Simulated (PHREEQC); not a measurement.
Part of a PHREEQC output (ion-association model, phreeqc.dat) (species under 1e-09 mol/kgw left out):

```
Initial solution 1.

-----------------------------Solution composition------------------------------

	Elements           Molality       Moles

	K                 3.400e-01   3.400e-01
	P                 3.100e-01   3.100e-01
	Si                1.600e-06   1.600e-06

----------------------------Description of solution----------------------------

                                       pH  =   5.709      Charge balance
                                       pe  =   4.000
    Specific Conductance (µS/cm,  25°C)  = 26409
                        Density (g/cm³)  =   1.02681
                               Volume (L)  =   1.01609
                        Activity of water  =   0.989
                 Ionic strength (mol/kgw)  =   3.623e-01
                       Mass of water (kg)  =   1.000e+00
                 Total alkalinity (eq/kg)  =   3.000e-02
                       Temperature (°C)  =  25.00
                  Electrical balance (eq)  =  -3.670e-11
 Percent error, 100*(Cat-|An|)/(Cat+|An|)  =  -0.00
                               Iterations  =   8
                                  Total H  = 1.116024e+02
                                  Total O  = 5.674622e+01

----------------------------Distribution of species----------------------------

                                               Log       Log       Log    mole V
   Species          Molality    Activity  Molality  Activity     Gamma  cm³/mol

   H+              2.521e-06   1.955e-06    -5.598    -5.709    -0.110      0.00
   OH-             7.775e-09   5.120e-09    -8.109    -8.291    -0.181     -3.18
   H2O             5.551e+01   9.890e-01     1.744    -0.005     0.000     18.07
K             3.400e-01
   K+              3.361e-01   2.241e-01    -0.474    -0.650    -0.176      9.47
   KHPO4-          3.884e-03   2.759e-03    -2.411    -2.559    -0.148     39.06
P             3.100e-01
   H2PO4-          2.799e-01   1.988e-01    -0.553    -0.701    -0.148     34.16
   HPO4-2          2.617e-02   6.314e-03    -1.582    -2.200    -0.617      8.86
   KHPO4-          3.884e-03   2.759e-03    -2.411    -2.559    -0.148     39.06
   H3PO4           5.266e-05   5.724e-05    -4.279    -4.242     0.036     47.41
   PO4-3           5.080e-08   1.456e-09    -7.294    -8.837    -1.543    -18.75
Si            1.600e-06
   H4SiO4          1.600e-06   1.739e-06    -5.796    -5.760     0.036     52.08

------------------------------Saturation indices-------------------------------

  Phase               SI** log IAP   log K(298 K,   1 atm)

  Chalcedony       -2.20     -5.75   -3.55  SiO2
  H2(g)           -19.47    -22.57   -3.10  H2
  H2O(g)           -1.51     -0.00    1.50  H2O
  O2(g)           -44.36    -47.25   -2.89  O2
  Quartz           -1.77     -5.75   -3.98  SiO2
  SiO2(a)          -3.04     -5.75   -2.71  SiO2

**For a gas, SI = log10(fugacity). Fugacity = pressure * phi / 1 atm.
  For ideal gases, phi = 1.
```

What share of the K does its main species hold, and what mean charge does dissolved K carry?

K+ holds 99 % of the K; over all its species the charge per K is 0.98.

No solid was allowed to form. Rows of some solids may be left out of the saturation table. The pe isn't typed and stays at its default of 4, so the indices of metals, sulfur and redox gases mean little.
